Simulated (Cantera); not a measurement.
A perfectly stirred reactor is fed with C2H4 : O2 : N2 = 0.0063 : 0.034 : 1 (molar parts), at 1500000 Pa; it is held at 1298 K, and followed from long to short residence time.

Computed with Cantera and GRI-Mech 3.0 (53 species, 325 reactions). GRI-Mech 3.0 was tuned for natural gas; its chemistry of ethylene as a main component is partial and can be far from experiment. The pressure lies above the range GRI-Mech 3.0 was tuned for (to about 10 atm). The temperature is held fixed by assumption; the heat of reaction is taken as removed at once.

x: mole fraction; the columns are a selection and need not sum to one.

| τ (s) | x C2H4 | x O2 | x CH2O | x H2 | x CH3 | x NO | x HO2 |
|---|---|---|---|---|---|---|---|
| 7.1 | 1.25e-6 | 0.0145 | 5.65e-8 | [?] | 3.74e-9 | 9.05e-8 | 2.55e-7 |
| 2.6 | 2.94e-6 | 0.0146 | 1.44e-7 | [?] | 1.33e-8 | 9.95e-8 | 6.02e-7 |
| 0.91 | 6.74e-6 | 0.0146 | 3.79e-7 | [?] | 4.48e-8 | 1.19e-7 | 1.38e-6 |
| 0.33 | 1.37e-5 | 0.0147 | 9.25e-7 | [?] | 1.20e-7 | 1.34e-7 | 2.81e-6 |
| 0.12 | 2.61e-5 | 0.0149 | 2.10e-6 | [?] | 2.70e-7 | 1.27e-7 | 5.18e-6 |
| 0.041 | 4.96e-5 | 0.0153 | 4.61e-6 | [?] | 5.78e-7 | 9.19e-8 | 9.19e-6 |
| 0.015 | 9.02e-5 | 0.0159 | 9.10e-6 | [?] | 1.12e-6 | 5.32e-8 | 1.49e-5 |
| 0.0053 | 0.000171 | 0.0170 | 1.76e-5 | [?] | 2.16e-6 | 2.62e-8 | 2.35e-5 |
| 0.0019 | 0.000329 | 0.0184 | 3.31e-5 | [?] | 4.06e-6 | 1.31e-8 | 3.55e-5 |
| 0.00067 | 0.000652 | 0.0204 | 6.16e-5 | [?] | 7.51e-6 | 7.29e-9 | 5.22e-5 |

Complete the blanks.


- 7.1, x H2: 1.87e-7
- 2.6, x H2: 4.64e-7
- 0.91, x H2: 1.22e-6
- 0.33, x H2: 3.05e-6
- 0.12, x H2: 7.41e-6
- 0.041, x H2: 1.85e-5
- 0.015, x H2: 4.19e-5
- 0.0053, x H2: 9.37e-5
- 0.0019, x H2: 0.000195
- 0.00067, x H2: 0.000374
